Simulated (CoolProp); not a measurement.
The fluid at 431.76 K and 0.684 MPa is throttled through a valve to 0.0248 MPa with no heat exchange. The same conditions are run with several fluids, on thermodynamics alone (safety and materials aside).

The numbers come from the reference Helmholtz-energy equation of state of each fluid (nitrogen: Span 2000; neopentane: Lemmon 2006; C3F8 (R218): Lemmon 2006; acetone: Lemmon 2006; R123: Younglove 1994) in CoolProp.

```json
[
 {"fluid": "nitrogen", "temperature change (K)": "?", "final density (kg/m³)": "?"},
 {"fluid": "neopentane", "temperature change (K)": "-5.3", "final density (kg/m³)": "0.506"},
 {"fluid": "C3F8 (R218)", "temperature change (K)": "?", "final density (kg/m³)": "?"},
 {"fluid": "acetone", "temperature change (K)": "?", "final density (kg/m³)": "0.418"},
 {"fluid": "R123", "temperature change (K)": "-8.3", "final density (kg/m³)": "1.08"}
]
```

Problem. Some entries are withheld; supply them.

Solution. 
- nitrogen, temperature change (K): -0.5
- nitrogen, final density (kg/m³): 0.194
- C3F8 (R218), temperature change (K): -2.9
- C3F8 (R218), final density (kg/m³): 1.31
- acetone, temperature change (K): -15.9
